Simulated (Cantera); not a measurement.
An isothermal, constant-pressure homogeneous reactor starts with CH4 : CO2 = 0.51 : 1.2 (molar parts), at 1798 K and 24.0 bar.

Model: GRI-Mech 3.0 (53 species, 325 reactions), integrated in Cantera. The pressure lies above the range GRI-Mech 3.0 was tuned for (to about 10 atm).

x: mole fraction; the columns are a selection and need not sum to one.

| t (s) | x CH4 | x CO2 | x H2O2 | x O2 | x CH2O | x C2H6 |
|---|---|---|---|---|---|---|
| 9.00e-6 | 0.293 | 0.701 | <1e-12 | 1.52e-12 | 1.39e-5 | 0.00135 |
| 2.82e-5 | 0.281 | 0.697 | <1e-12 | 7.56e-12 | 3.36e-5 | 0.00326 |
| 8.83e-5 | 0.243 | 0.674 | <1e-12 | 4.65e-11 | 3.34e-5 | 0.00258 |
| 0.000276 | 0.177 | 0.605 | 1.91e-12 | 1.82e-10 | 2.33e-5 | 0.00102 |
| 0.000865 | 0.0943 | 0.461 | 9.19e-12 | 3.65e-10 | 2.14e-5 | 0.000354 |
| 0.00271 | 0.0319 | 0.292 | 3.07e-11 | 4.81e-10 | 2.18e-5 | 7.41e-5 |
| 0.00849 | 0.0201 | 0.209 | 2.17e-11 | 2.46e-10 | 9.04e-6 | 2.64e-5 |
| 0.0266 | 0.0165 | 0.148 | 1.06e-11 | 1.14e-10 | 3.36e-6 | 1.33e-5 |
| 0.0832 | ___ | ___ | 6.17e-12 | 7.18e-11 | ___ | ___ |
| 0.261 | 0.000713 | 0.0988 | 5.14e-12 | 5.94e-11 | 1.19e-6 | 1.92e-8 |
| 0.816 | 4.56e-6 | 0.0980 | 5.14e-12 | 5.90e-11 | 1.15e-6 | <1e-12 |
| 2.55 | 4.29e-6 | 0.0980 | 5.14e-12 | 5.90e-11 | 1.15e-6 | <1e-12 |
| 8.00 | 4.29e-6 | 0.0980 | 5.14e-12 | 5.90e-11 | 1.15e-6 | <1e-12 |

**Question.** Complete the blanks.

**Answer.** 
- 0.0832, x CH4: 0.00796
- 0.0832, x CO2: 0.110
- 0.0832, x CH2O: 1.66e-6
- 0.0832, x C2H6: 2.56e-6
